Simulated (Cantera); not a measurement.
A Cantera script and what it prints.

```python
import numpy as np
import cantera as ct

gas_names = """
    F FO FO2 F2 F2O FS2F,fluorodisu O O2 O3 S SF SF2 SF3 SF4 SF5 SF6 SO SOF2 SO2 SO2F2 SO3 S2
    S2F2,thiothiony S2O S8
""".split()
cond_names = """
    S(cr1) S(cr2) S(L)
""".split()


# ... load() reads the species with a 1 bar reference pressure and builds the phases ...
atoms = {
    'SF6': {'S': 1, 'F': 6},
    'O2': {'O': 2},
}
top_T = {}  # K; cautious upper limits of use, not melting points


# ... equilibrate(T, P, feed) seeds the gas with the atoms and calls Mixture.equilibrate('TP', solver="vcs", rtol=1e-11, max_steps=5000) ...
results = []
feed = {'SF6': 1, 'O2': 0.36}  # mol
P = 8300  # Pa
for T in [650, 700, 750, 800, 850, 900, 950, 1000, 1050, 1100, 1150, 1200]:
    mix = equilibrate(T, P, feed)
    results.append((T, P, feed, dict(zip(mix.species_names, mix.species_moles))))

top = {s: max(r[3][s] / sum(r[3][g] for g in gas_names) for r in results) for s in gas_names}
cols = sorted((s for s in top if top[s] > 1e-06), key=lambda s: -top[s])[:8]
seen = [c for c in cond_names if any(r[3].get(c, 0) > 1e-12 for r in results)]
print("log10 of partial pressures in bar; condensed amounts in mol")
print(f"{'T/K':>10s}" + "".join(f"{s[:9]:>10s}" for s in cols + seen))
for T, P, feed, n in results:
    ng = sum(n[g] for g in gas_names)
    print(f"{T:10.4g}" + "".join(f"{np.log10(max(n[s] / ng * P / 1e5, 1e-99)):10.3f}" for s in cols)
          + "".join(f"{n.get(c, 0):10.4g}" for c in seen))
```

Output:

```
log10 of partial pressures in bar; condensed amounts in mol
       T/K       SF6        O2         F     SO2F2        F2       SF4       SF5      SOF2
       650    -1.214    -1.658    -8.525    -9.110   -10.434   -16.454   -15.026   -20.368
       700    -1.214    -1.658    -7.623    -8.213    -9.563   -14.697   -13.664   -18.236
       750    -1.214    -1.658    -6.841    -7.433    -8.810   -13.174   -12.484   -16.386
       800    -1.214    -1.658    -6.157    -6.750    -8.153   -11.842   -11.450   -14.768
       850    -1.214    -1.658    -5.553    -6.147    -7.574   -10.666   -10.539   -13.340
       900    -1.215    -1.658    -5.016    -5.610    -7.061    -9.621    -9.728   -12.071
       950    -1.215    -1.658    -4.536    -5.131    -6.603    -8.687    -9.003   -10.936
      1000    -1.215    -1.659    -4.104    -4.699    -6.191    -7.846    -8.350    -9.915
      1050    -1.216    -1.660    -3.713    -4.308    -5.819    -7.086    -7.760    -8.992
      1100    -1.217    -1.662    -3.358    -3.954    -5.483    -6.395    -7.225    -8.153
      1150    -1.220    -1.667    -3.034    -3.632    -5.178    -5.765    -6.736    -7.387
      1200    -1.225    -1.675    -2.739    -3.339    -4.901    -5.189    -6.290    -6.686
```

Method: chemical equilibrium by Gibbs-energy minimisation in Cantera with the NASA 1993 tables (ideal gas, pure condensed phases).
